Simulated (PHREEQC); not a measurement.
PHREEQC input (ion-association model, wateq4f.dat):

```
SOLUTION 1
  temp 25
  units mol/kgw
  pH 7 charge
  Cl 0.132
  N(-3) 0.012
  B 0.00092
  Na 0.00046
  Li 0.12
END
```

Output (species under 1e-10 mol/kgw left out):

```
Initial solution 1.

-----------------------------Solution composition------------------------------

	Elements           Molality       Moles

	B                 9.200e-04   9.200e-04
	Cl                1.320e-01   1.320e-01
	Li                1.200e-01   1.200e-01
	N(-3)             1.200e-02   1.200e-02
	Na                4.600e-04   4.600e-04

----------------------------Description of solution----------------------------

                                       pH  =   7.900      Charge balance
                                       pe  =   4.000
                        Activity of water  =   0.995
                 Ionic strength (mol/kgw)  =   1.321e-01
                       Mass of water (kg)  =   1.000e+00
                 Total alkalinity (eq/kg)  =   4.600e-04
                       Temperature (°C)  =  25.00
                  Electrical balance (eq)  =  -2.447e-13
 Percent error, 100*(Cat-|An|)/(Cat+|An|)  =  -0.00
                               Iterations  =   8
                                  Total H  = 1.110627e+02
                                  Total O  = 5.550898e+01

----------------------------Distribution of species----------------------------

                                               Log       Log       Log    mole V
   Species          Molality    Activity  Molality  Activity     Gamma  cm³/mol

   OH-             1.070e-06   7.920e-07    -5.971    -6.101    -0.131     (0)
   H+              1.546e-08   1.258e-08    -7.811    -7.900    -0.089      0.00
   H2O             5.551e+01   9.955e-01     1.744    -0.002     0.000     18.07
B             9.200e-04
   H3BO3           8.635e-04   8.901e-04    -3.064    -3.051     0.013     (0)
   H2BO3-          5.655e-05   4.071e-05    -4.248    -4.390    -0.143     (0)
Cl            1.320e-01
   Cl-             1.320e-01   9.814e-02    -0.879    -1.008    -0.129     (0)
Li            1.200e-01
   Li+             1.200e-01   9.358e-02    -0.921    -1.029    -0.108     (0)
N(-3)         1.200e-02
   NH4+            1.160e-02   8.885e-03    -1.936    -2.051    -0.116     (0)
   NH3             4.024e-04   4.024e-04    -3.395    -3.395     0.000     (0)
Na            4.600e-04
   Na+             4.600e-04   3.525e-04    -3.337    -3.453    -0.116     (0)

------------------------------Saturation indices-------------------------------

  Phase               SI** log IAP   log K(298 K,   1 atm)

  H2(g)           -23.80    -26.95   -3.15  H2
  H2O(g)           -1.51     -0.00    1.51  H2O
  Halite           -6.04     -4.46    1.58  NaCl
  NH3(g)           -5.17     -3.40    1.77  NH3
  O2(g)           -35.59    -38.48   -2.89  O2

**For a gas, SI = log10(fugacity). Fugacity = pressure * phi / 1 atm.
  For ideal gases, phi = 1.
```

This is a speciation only: nothing precipitates in the calculation. Rows of some solids may be left out of the saturation table. The pe isn't typed and stays at its default of 4, so the indices of metals, sulfur and redox gases mean little.
